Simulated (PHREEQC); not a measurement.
1.1 g of hydrous ferric oxide (600 m²/g; 0.2 weak and 0.005 strong sites per Fe, Dzombak-Morel constants, diffuse double layer) in 1 kg of water with 0.05 mol/kgw of an inert sodium salt and 1.2 mmol/kgw NaAsO2 and 0.077 mmol/kgw NaH2PO4, at 25 °C; the pH is set by adding NaOH or the inert anion's acid. The system is closed to oxygen. The system is closed to CO2. Nothing may precipitate in this run.

Base run: PHREEQC, ion-association model, wateq4f.dat. Each further column changes one thing. The table gives As sorbed (%).

| pH | base | no electrostatic term (-no_edl) | background salt from 0.05 to 0.005 mol/kgw | oxide from 1.1 to 5.5 g/kgw |
|---|---|---|---|---|
| 3 | 81.9 | 3.1 | 94.7 | 98.7 |
| 3.67 | 93.4 | 12.3 | 98.2 | 99.7 |
| 4.33 | 97.6 | 35.9 | 99.1 | 99.9 |
| 5 | 98.9 | 67.8 | 99.4 | 99.9 |
| 5.67 | 99.3 | 89.0 | 99.5 | 99.9 |
| 6.33 | 99.5 | 96.9 | 99.5 | 100.0 |
| 7 | 99.5 | 99.1 | 99.6 | 100.0 |
| 7.67 | 99.6 | 99.5 | 99.6 | 100.0 |
| 8.33 | 99.5 | 99.5 | 99.5 | 99.9 |
| 9 | 99.2 | 98.7 | 99.3 | 99.9 |
| 9.67 | 97.9 | 91.1 | 98.2 | 99.8 |
| 10.33 | 91.4 | 48.2 | 93.4 | 99.0 |
| 11 | 68.7 | 6.7 | 76.5 | 94.5 |

H3PO4, which wateq4f.dat lacks, is added to it with the constant of phreeqc.dat. The oxide is taken as insoluble; below pH 4 it would dissolve.
